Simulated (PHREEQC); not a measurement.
A PHREEQC input (ion-association model, wateq4f.dat):

```
SOLUTION 1
  temp 17
  units mg/L
  pH 6.44
  pe 8.3
  Na 0.0733
  K 0.00195
  Ca 0,0351
  Mg 0.0412
  Cl 0.0575
  S(6) 0.041 as SO4
  Alkalinity 0.348 as HCO3
  Ba 0.0068
  Li 0.000517
  Si 0.0134 as SiO2
  Sr 0.00943
  F 0.000116
END
USE solution 1
EQUILIBRIUM_PHASES 1
  Celestite 0 0
  Chalcedony 0 0
  CO2(g) -2.5 10
END
```

The run finishes without an error or a warning.

Its last state differs from that of the intended input:

```csv
quantity,as run,intended
ionic strength (mol/kgw),1.49e-5,1.67e-5
SI of Barite (BaSO4),-3.58,-3.59
```

Q: One thing in the input isn't as intended. What explains the difference?

A: Several could match; the one computed here: The fault: a decimal comma in the Ca value. The line should read `Ca 0.0351` where the input has `Ca 0,0351`.
